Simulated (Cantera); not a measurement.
An adiabatic, constant-volume homogeneous reactor starts with CH₄ : C₂H₆ : O₂ : N₂ = 1 : 0.26 : 1.16 : 4.38 (molar parts), equivalence ratio 2.5, at 1025 K and 18.0 bar. Integrator tolerance rtol = 1e-08.

Detailed kinetics in Cantera: GRI-Mech 3.0 (53 species, 325 reactions). The pressure lies above the range GRI-Mech 3.0 was tuned for (to about 10 atm).

What does this change do: pressure from 18.0 bar to 7.60 bar?


```
quantity                                                              before                                      after
---------------------------------  -----------------------------------------  -----------------------------------------
time of steepest temperature rise                                    6.51 ms                                    12.2 ms
temperature at 0.400 s                                                2163 K                                     2161 K
equilibrium temperature                                               2163 K                                     2161 K
x(CH₄) at 0.400 s                    1.08e-6 (gas-phase equilibrium 1.17e-6)    1.89e-7 (gas-phase equilibrium 2.10e-7)
x(C₂H₆) at 0.400 s                     <1e-12 (gas-phase equilibrium <1e-12)      <1e-12 (gas-phase equilibrium <1e-12)
x(O₂) at 0.400 s                     1.96e-9 (gas-phase equilibrium 1.96e-9)    4.57e-9 (gas-phase equilibrium 4.57e-9)
x(H₂O₂) at 0.400 s                 7.67e-11 (gas-phase equilibrium 7.68e-11)  7.57e-11 (gas-phase equilibrium 7.57e-11)
x(OH) at 0.400 s                     1.44e-5 (gas-phase equilibrium 1.44e-5)    2.19e-5 (gas-phase equilibrium 2.19e-5)
x(CH₂CO) at 0.400 s                5.51e-10 (gas-phase equilibrium 5.99e-10)  9.64e-11 (gas-phase equilibrium 1.07e-10)
x(N₂O) at 0.400 s                  2.62e-10 (gas-phase equilibrium 2.79e-10)  2.93e-10 (gas-phase equilibrium 2.76e-10)
```

What does this change do: initial temperature 1025 to 1725 K?


```
quantity                                                              before                                      after
---------------------------------  -----------------------------------------  -----------------------------------------
time of steepest temperature rise                                    6.51 ms                                    4.91 µs
temperature at 0.400 s                                                2163 K                                     2806 K
equilibrium temperature                                               2163 K                                     2806 K
x(CH₄) at 0.400 s                    1.08e-6 (gas-phase equilibrium 1.17e-6)    3.82e-8 (gas-phase equilibrium 4.26e-8)
x(C₂H₆) at 0.400 s                     <1e-12 (gas-phase equilibrium <1e-12)      <1e-12 (gas-phase equilibrium <1e-12)
x(O₂) at 0.400 s                     1.96e-9 (gas-phase equilibrium 1.96e-9)    1.69e-6 (gas-phase equilibrium 1.69e-6)
x(H₂O₂) at 0.400 s                 7.67e-11 (gas-phase equilibrium 7.68e-11)    8.33e-9 (gas-phase equilibrium 8.33e-9)
x(OH) at 0.400 s                     1.44e-5 (gas-phase equilibrium 1.44e-5)  0.000663 (gas-phase equilibrium 0.000663)
x(CH₂CO) at 0.400 s                5.51e-10 (gas-phase equilibrium 5.99e-10)  1.33e-10 (gas-phase equilibrium 1.48e-10)
x(N₂O) at 0.400 s                  2.62e-10 (gas-phase equilibrium 2.79e-10)    2.31e-8 (gas-phase equilibrium 2.31e-8)
```

What does this change do: initial temperature 1025 to 1525 K?


```
quantity                                                              before                                      after
---------------------------------  -----------------------------------------  -----------------------------------------
time of steepest temperature rise                                    6.51 ms                                    17.2 µs
temperature at 0.400 s                                                2163 K                                     2627 K
equilibrium temperature                                               2163 K                                     2627 K
x(CH₄) at 0.400 s                    1.08e-6 (gas-phase equilibrium 1.17e-6)    8.08e-8 (gas-phase equilibrium 8.99e-8)
x(C₂H₆) at 0.400 s                     <1e-12 (gas-phase equilibrium <1e-12)      <1e-12 (gas-phase equilibrium <1e-12)
x(O₂) at 0.400 s                     1.96e-9 (gas-phase equilibrium 1.96e-9)    3.61e-7 (gas-phase equilibrium 3.61e-7)
x(H₂O₂) at 0.400 s                 7.67e-11 (gas-phase equilibrium 7.68e-11)    2.86e-9 (gas-phase equilibrium 2.86e-9)
x(OH) at 0.400 s                     1.44e-5 (gas-phase equilibrium 1.44e-5)  0.000277 (gas-phase equilibrium 0.000277)
x(CH₂CO) at 0.400 s                5.51e-10 (gas-phase equilibrium 5.99e-10)  1.82e-10 (gas-phase equilibrium 2.02e-10)
x(N₂O) at 0.400 s                  2.62e-10 (gas-phase equilibrium 2.79e-10)    8.37e-9 (gas-phase equilibrium 8.37e-9)
```
